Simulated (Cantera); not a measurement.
A closed system holds: 1 mol C2F6, 2.9 mol F2, equilibrated at 13.0 mbar.

These are equilibrium values from Cantera (NASA tables, ideal gas, pure condensed phases), not measurements of a reactor. Candidate condensed phases: C; 13 gas species. The feed counts by its element totals alone. Gases not in the tables: C2F6 and larger saturated fluorocarbons. Kinetics and transport are ignored. All values below are at 1552 °C.

Base state: F 0.655, CF4 0.345, F2 6.86e-5 (mole fractions); condensed: gas only.

**Question.** What changes in the equilibrium state with this change: C2F6 replaced by CHF3?

**Answer.** 
| species | before | after |
|---|---|---|
| F | 0.655 | 0.655 |
| HF | 0 | 0.172 |
| CF4 | 0.345 | 0.172 |
| F2 | 6.86e-5 | 6.86e-5 |
Further candidate phases: C6H6, C7H8, C8H18.
